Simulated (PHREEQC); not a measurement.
Synthetic water in mg/kgw, 20 °C, pH 6.33, pe 10.3: Na 5530; K 18.9; Ca 817; Mg 578; Cl 11300; S(6) as SO4 342; Alkalinity as HCO3 0.0248; Ba 2.75.

Cl is adjusted to close the charge balance.
Valence states are taken as typed.

Computed with PHREEQC (ion-association model, wateq4f.dat).

The ionic strength comes out as 0.372 mol/kgw. What activity coefficients do K+, KSO4-, Cl-, SO4-2, Mg+2 get?

K+ 0.67, KSO4- 0.71, Cl- 0.67, SO4-2 0.23, Mg+2 0.31.

Precipitation was switched off in this run. The solution is supersaturated, for example in Barite, so a real one may precipitate; this is no full list.
